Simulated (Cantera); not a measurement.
# Reactions in the system B-N-O

Standard-state values (1 bar) from the NASA 1993 polynomials, evaluated with Cantera. Values are per mole of reaction as written; species without (g) are pure solids or liquids, kept so even where they would boil at 1 bar.

BN + 2 O(g) = B + NO₂(g)

```tsv
T (K)	ΔH° (kJ)	ΔS° (J/K)	ΔG° (kJ)	log10 K
300	-213.3	-91.0	-186.0	32.38
1100	-221.3	-105.1	-105.7	5.02
1250	-222.5	-106.1	-89.9	3.76
1400	-223.5	-106.9	-73.9	2.76
1550	-224.5	-107.6	-57.8	1.95
1700	-225.4	-108.1	-41.6	1.28
1850	-226.1	-108.5	-25.4	0.72
2000	-226.7	-108.8	-9.1	0.24
2150	-227.2	-109.0	7.3	-0.18
2300	-227.5	-109.2	23.6	-0.54
```
